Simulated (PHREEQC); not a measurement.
## Arsenic or selenium liquor: speciation

Solution (10 °C): 0.0056 mol/kgw NaAsO2, 0.23 mol/kgw H3PO4 and 0.0022 mol/kgw NaCl. Closed to the air; pH follows from the charge balance.

Computed with PHREEQC (ion-association model, wateq4f.dat).

No solid was allowed to form.

Q: Estimate the pH, ionic strength.

A: pH 1.43; ionic strength 0.0511 mol/kgw.

Q: In which forms is As present?

A: H3AsO3 98 %, H4AsO3+ 2.2 % of the As.

H3PO4, which wateq4f.dat lacks, is added to it with the constant of phreeqc.dat. Away from 25 °C the constants follow the database's enthalpies or fits; those with neither stay at their 25 °C values.
